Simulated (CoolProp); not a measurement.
A single-stage vapour-compression cycle with the fluid: evaporating at 276.15 K (dew point), condensing at 303.15 K (bubble point), superheat 2 K, subcooling 2 K, compressor efficiency 0.9, no pressure losses. The same conditions are run with several fluids, on thermodynamics alone (safety and materials aside).

Computed with CoolProp (reference Helmholtz-energy equation of state of each fluid (CH2F2 (R32): Tillner-Roth 1997; R141b: Lemmon 2006; R1224YDZ: Akasaka 2023; CF3OCH3 (HFE-143m): Akasaka 2012; R22: Kamei 1995; propylene: Lemmon 2013)).

| fluid | cooling COP | pressure ratio | discharge temperature (K) | refrigerating effect (kJ/kg) | volumetric capacity (kJ/m³) |
|---|---|---|---|---|---|
| CH2F2 (R32) | 7.88 | 2.16 | 328.6 | 267 | 6400 |
| R141b | 8.60 | 2.93 | 312.4 | 209 | 346 |
| R1224YDZ | 8.39 | [?] | 305.1 | 148 | 618 |
| CF3OCH3 (HFE-143m) | [?] | 2.33 | 307.6 | 162 | 2200 |
| R22 | 8.12 | 2.17 | 320.1 | 174 | 4000 |
| propylene | 8.00 | 2.04 | [?] | [?] | 4150 |

Complete the blanks.


- R1224YDZ, pressure ratio: 2.80
- CF3OCH3 (HFE-143m), cooling COP: 8.14
- propylene, discharge temperature (K): 313.4
- propylene, refrigerating effect (kJ/kg): 312
